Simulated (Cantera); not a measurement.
An isothermal, constant-pressure homogeneous reactor starts with C2H6 : O2 : N2 = 0.0062 : 0.01 : 1 (molar parts), at 1200 K and 7280 Torr. Integrator tolerance rtol = 1e-08.

Model: GRI-Mech 3.0 (53 species, 325 reactions), integrated in Cantera.

**Question.** What does this change do: pressure from 7280 Torr to 12000 Torr?

**Answer.** 
```csv
quantity,before,after
x(C2H6) at 5.00 s,1.99e-6 (gas-phase equilibrium <1e-12),4.80e-6 (gas-phase equilibrium <1e-12)
x(O2) at 5.00 s,2.39e-8 (gas-phase equilibrium <1e-12),1.02e-12 (gas-phase equilibrium <1e-12)
x(NO) at 5.00 s,6.55e-11 (gas-phase equilibrium <1e-12),6.33e-12 (gas-phase equilibrium <1e-12)
x(H2O) at 5.00 s,0.00912 (gas-phase equilibrium 0.00484),0.00942 (gas-phase equilibrium 0.00484)
x(C2H4) at 5.00 s,0.000308 (gas-phase equilibrium <1e-12),0.000473 (gas-phase equilibrium <1e-12)
x(H2) at 5.00 s,0.00555 (gas-phase equilibrium 0.0132),0.00493 (gas-phase equilibrium 0.0132)
x(HO2) at 5.00 s,1.46e-12 (gas-phase equilibrium <1e-12),<1e-12 (gas-phase equilibrium <1e-12)
```
The pressure lies above the range GRI-Mech 3.0 was tuned for (to about 10 atm).

**Question.** What does this change do: temperature 1200 to 1250 K?

**Answer.** 
| quantity | before | after |
|---|---|---|
| x(C2H6) at 5.00 s | 1.99e-6 (gas-phase equilibrium <1e-12) | 6.16e-7 (gas-phase equilibrium <1e-12) |
| x(O2) at 5.00 s | 2.39e-8 (gas-phase equilibrium <1e-12) | 1.31e-8 (gas-phase equilibrium <1e-12) |
| x(NO) at 5.00 s | 6.55e-11 (gas-phase equilibrium <1e-12) | 8.38e-11 (gas-phase equilibrium 2.94e-12) |
| x(H2O) at 5.00 s | 0.00912 (gas-phase equilibrium 0.00484) | 0.00875 (gas-phase equilibrium 0.00500) |
| x(C2H4) at 5.00 s | 0.000308 (gas-phase equilibrium <1e-12) | 0.000169 (gas-phase equilibrium <1e-12) |
| x(H2) at 5.00 s | 0.00555 (gas-phase equilibrium 0.0132) | 0.00615 (gas-phase equilibrium 0.0130) |
| x(HO2) at 5.00 s | 1.46e-12 (gas-phase equilibrium <1e-12) | <1e-12 (gas-phase equilibrium <1e-12) |
